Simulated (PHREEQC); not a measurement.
PHREEQC input (ion-association model, phreeqc.dat):

```
SOLUTION 1
  temp 25
  units mol/kgw
  pH 7 charge
  P 0.015
  Na 0.016
  C(4) 0.0005
END
```

Output (species under 1e-10 mol/kgw left out):

```
Initial solution 1.

-----------------------------Solution composition------------------------------

	Elements           Molality       Moles

	C(4)              5.000e-04   5.000e-04
	Na                1.600e-02   1.600e-02
	P                 1.500e-02   1.500e-02

----------------------------Description of solution----------------------------

                                       pH  =   5.828      Charge balance
                                       pe  =   4.000
    Specific Conductance (µS/cm,  25°C)  = 1221
                        Density (g/cm³)  =   0.99841
                               Volume (L)  =   1.00344
                        Activity of water  =   0.999
                 Ionic strength (mol/kgw)  =   1.685e-02
                       Mass of water (kg)  =   1.000e+00
                 Total alkalinity (eq/kg)  =   1.000e-03
                       Total CO2 (mol/kg)  =   5.000e-04
                       Temperature (°C)  =  25.00
                  Electrical balance (eq)  =  -2.811e-16
 Percent error, 100*(Cat-|An|)/(Cat+|An|)  =  -0.00
                               Iterations  =   8
                                  Total H  = 1.110417e+02
                                  Total O  = 5.556734e+01

----------------------------Distribution of species----------------------------

                                               Log       Log       Log    mole V
   Species          Molality    Activity  Molality  Activity     Gamma  cm³/mol

   H+              1.661e-06   1.487e-06    -5.780    -5.828    -0.048      0.00
   OH-             7.766e-09   6.802e-09    -8.110    -8.167    -0.058     -4.00
   H2O             5.551e+01   9.995e-01     1.744    -0.000     0.000     18.07
C(4)          5.000e-04
   CO2             3.726e-04   3.740e-04    -3.429    -3.427     0.002     34.43
   HCO3-           1.265e-04   1.118e-04    -3.898    -3.952    -0.054     24.81
   NaHCO3          8.818e-07   8.852e-07    -6.055    -6.053     0.002      1.80
   CO3-2           5.786e-09   3.525e-09    -8.238    -8.453    -0.215     -4.89
   (CO2)2          2.558e-09   2.568e-09    -8.592    -8.590     0.002     68.87
   NaCO3-          1.051e-09   9.242e-10    -8.978    -9.034    -0.056     -0.86
Na            1.600e-02
   Na+             1.598e-02   1.408e-02    -1.796    -1.851    -0.055     -1.34
   NaHPO4-         1.618e-05   1.430e-05    -4.791    -4.845    -0.054     34.69
   NaHCO3          8.818e-07   8.852e-07    -6.055    -6.053     0.002      1.80
   NaCO3-          1.051e-09   9.242e-10    -8.978    -9.034    -0.056     -0.86
P             1.500e-02
   H2PO4-          1.412e-02   1.247e-02    -1.850    -1.904    -0.054     33.32
   HPO4-2          8.608e-04   5.207e-04    -3.065    -3.283    -0.218      7.08
   NaHPO4-         1.618e-05   1.430e-05    -4.791    -4.845    -0.054     34.69
   H3PO4           2.721e-06   2.732e-06    -5.565    -5.564     0.002     47.41
   PO4-3           5.095e-10   1.578e-10    -9.293    -9.802    -0.509    -22.42

------------------------------Saturation indices-------------------------------

  Phase               SI** log IAP   log K(298 K,   1 atm)

  CO2(g)           -1.96     -3.43   -1.47  CO2
  H2(g)           -19.70    -22.81   -3.10  H2
  H2O(g)           -1.50     -0.00    1.50  H2O
  O2(g)           -43.88    -46.77   -2.89  O2

**For a gas, SI = log10(fugacity). Fugacity = pressure * phi / 1 atm.
  For ideal gases, phi = 1.
```

This is a speciation only: nothing precipitates in the calculation. Rows of some solids may be left out of the saturation table. The pe isn't typed and stays at its default of 4, so the indices of metals, sulfur and redox gases mean little.
